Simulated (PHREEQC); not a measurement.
Dissolve 0.088 mol H3AsO4, 0.0035 mol NaHCO3 and 0.0083 mol NaCl per kg of water at 25 °C. Closed to the air; pH follows from the charge balance.

Model: ion-association model, wateq4f.dat, run in PHREEQC.

This is a speciation only: nothing precipitates in the calculation.

Problem. Estimate the pH, ionic strength.

Solution. pH 1.77; ionic strength 0.0312 mol/kgw.

Problem. In which forms is As present?

Solution. H3AsO4 74 %, H2AsO4- 26 % of the As.
